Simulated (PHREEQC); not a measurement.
PHREEQC input (ion-association model, phreeqc.dat):

```
SOLUTION 1
  temp 37
  units mol/kgw
  pH 7 charge
  Cl 0.034
  Cu(2) 0.017
  S(6) 0.17
  B 0.0022
END
```

Output (species under 1e-08 mol/kgw left out):

```
Initial solution 1.

-----------------------------Solution composition------------------------------

	Elements           Molality       Moles

	B                 2.200e-03   2.200e-03
	Cl                3.400e-02   3.400e-02
	Cu(2)             1.700e-02   1.700e-02
	S(6)              1.700e-01   1.700e-01

----------------------------Description of solution----------------------------

                                       pH  =   0.815      Charge balance
                                       pe  =   4.000
    Specific Conductance (µS/cm,  37°C)  = 80512
                        Density (g/cm³)  =   1.00548
                               Volume (L)  =   1.01354
                        Activity of water  =   0.993
                 Ionic strength (mol/kgw)  =   2.531e-01
                       Mass of water (kg)  =   1.000e+00
                 Total alkalinity (eq/kg)  =  -3.400e-01
                       Temperature (°C)  =  37.00
                  Electrical balance (eq)  =   9.229e-16
 Percent error, 100*(Cat-|An|)/(Cat+|An|)  =   0.00
                               Iterations  =  11
                                  Total H  = 1.113590e+02
                                  Total O  = 5.619282e+01

----------------------------Distribution of species----------------------------

                                               Log       Log       Log    mole V
   Species          Molality    Activity  Molality  Activity     Gamma  cm³/mol

   H+              1.949e-01   1.531e-01    -0.710    -0.815    -0.105      0.00
   H2O             5.551e+01   9.930e-01     1.744    -0.003     0.000     18.14
B             2.200e-03
   H3BO3           2.200e-03   2.332e-03    -2.658    -2.632     0.025     40.02
Cl            3.400e-02
   Cl-             3.341e-02   2.316e-02    -1.476    -1.635    -0.159     18.75
   CuCl+           5.770e-04   4.015e-04    -3.239    -3.396    -0.157     -1.33
   CuCl2           5.337e-06   5.657e-06    -5.273    -5.247     0.025     42.86
Cu(2)         1.700e-02
   Cu+2            1.227e-02   3.662e-03    -1.911    -2.436    -0.525    -25.76
   CuSO4           4.150e-03   4.399e-03    -2.382    -2.357     0.025     14.36
   CuCl+           5.770e-04   4.015e-04    -3.239    -3.396    -0.157     -1.33
   CuCl2           5.337e-06   5.657e-06    -5.273    -5.247     0.025     42.86
S(6)          1.700e-01
   HSO4-           1.451e-01   1.063e-01    -0.838    -0.973    -0.135     41.37
   SO4-2           2.079e-02   5.433e-03    -1.682    -2.265    -0.583     17.60
   CuSO4           4.150e-03   4.399e-03    -2.382    -2.357     0.025     14.36

------------------------------Saturation indices-------------------------------

  Phase               SI** log IAP   log K(310 K,   1 atm)

  H2(g)            -9.71    -12.83   -3.12  H2
  H2O(g)           -1.21     -0.00    1.21  H2O
  O2(g)           -60.03    -63.00   -2.97  O2

**For a gas, SI = log10(fugacity). Fugacity = pressure * phi / 1 atm.
  For ideal gases, phi = 1.
```

Precipitation was switched off in this run. At this temperature some constants are extrapolated from 25 °C, and those without enthalpy data are left unchanged. Rows of some solids may be left out of the saturation table. The pe isn't typed and stays at its default of 4, so the indices of metals, sulfur and redox gases mean little. Solids whose constants lack an enthalpy keep their 25 °C log K in the table.
